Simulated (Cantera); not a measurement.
Input: 1 mol Al(CH3)3, 0.96 mol N2O, 95 mol H2.

Cantera equilibrium calculation (NASA polynomials, part measured and part estimated; ideal gas, pure solids and liquids). Candidate condensed phases: Al, AlN, Al2O3, C, C6H6, C7H8, C8H18, H2O; 148 gas species. The feed counts by its element totals alone. Mutual solubility and eutectic melting of coexisting phases are not modelled. Condensed phases not in the tables: aluminium oxynitride. Kinetics and transport are ignored.

Stable condensed phases, one row left out:

```
T in °C \ P in Pa
             10     46    220   1000   4600  22000 100000
   1600       A      A      A      A      B      B      B
   1525       A      A      A      B      B      B      B
   1450       A      A      B      B      B      B      B
   1300       B      B      B      B      B      B      C
   1225       B      B      B      B      B      C      C
   1150       B      B      B      B      C      C      C
   1075       B      B      B      C      C      C      C
   1000       B      B      C      C      C      C      C
    925       B      C      C      C      C      C      C
```

A: C; B: AlN + C; C: AlN + Al2O3 + C.

Problem. Give the row for 1375 °C.

Solution. 10: C; 46: AlN + C; 220: AlN + C; 1000: AlN + C; 4600: AlN + C; 22000: AlN + C; 100000: AlN + C.
